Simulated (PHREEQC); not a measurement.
AlCl3 is added in steps, without added water, to 1 kg of water holding 36 mmol/kgw BaCl2, 0.71 mmol/kgw Na2SO4 and 1.6 mmol/kgw KCl, at 85 °C. Oxygen is held at 0.21 atm. The system is closed to CO2. Solids allowed: Barite, Gibbsite, Basaluminite, Halite, Mirabilite, AlumK. Others were left out.

Base run: PHREEQC, ion-association model, wateq4f.dat. Each further column changes one thing. The table gives pH.

```tsv
AlCl3 added (mol)	base	0.02 mol/kgw NaCl added	KCl from 0.0016 to 0.00176 mol/kgw	Na2SO4 replaced by NaBF4 at the same molality	no solid may form
0	6.24	6.24	6.24	3.41	6.25
0.00925	2.78	2.79	2.78	2.70	3.01
0.02158	2.68	2.68	2.68	2.62	2.84
0.03083	2.64	2.64	2.64	2.58	2.77
0.04317	2.60	2.61	2.60	2.54	2.71
0.05242	2.58	2.59	2.58	2.52	2.67
0.06475	2.56	2.57	2.56	2.49	2.63
0.074	2.55	2.55	2.55	2.47	2.60
```

Constants without temperature data keep their 25 °C values here. Real BF4- forms and hydrolyses slowly; the run takes it at equilibrium. Fluoro complexes past AlF4- and FeF3 are missing from the database. In at least one series the solution becomes supersaturated in solids that the run did not let form, among them Barite, Gibbsite. Solids allowed in the column 'Na2SO4 replaced by NaBF4 at the same molality': BaF2, Gibbsite, Halite.
